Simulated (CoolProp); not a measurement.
20 sccm (0 °C, 1 atm) of nitrogen bubbles through liquid acetone at 287.1 K and leaves saturated at a total pressure of 0.0906 MPa (ideal gas phase). Each further row changes one setting.

Values from CoolProp's reference Helmholtz-energy equation of state, Lemmon 2006. It is a short technical equation, of lower accuracy than the large ones.

```csv
case,vapour pressure (kPa),mole fraction of vapour,delivery (mg/min),delivery (sccm),change of delivery for a bath 1 K warmer (%)
as stated,18.7,0.206,(withheld),(withheld),6.1
bath temperature 292.1 K,(withheld),0.260,18.2,7.01,(withheld)
total pressure 0.181 MPa,18.7,(withheld),(withheld),2.30,5.4
```

**Question.** Fill in the missing entries.

**Answer.** 
- as stated, delivery (mg/min): 13.5
- as stated, delivery (sccm): 5.19
- bath temperature 292.1 K, vapour pressure (kPa): 23.5
- bath temperature 292.1 K, change of delivery for a bath 1 K warmer (%): 6.3
- total pressure 0.181 MPa, mole fraction of vapour: 0.103
- total pressure 0.181 MPa, delivery (mg/min): 5.96
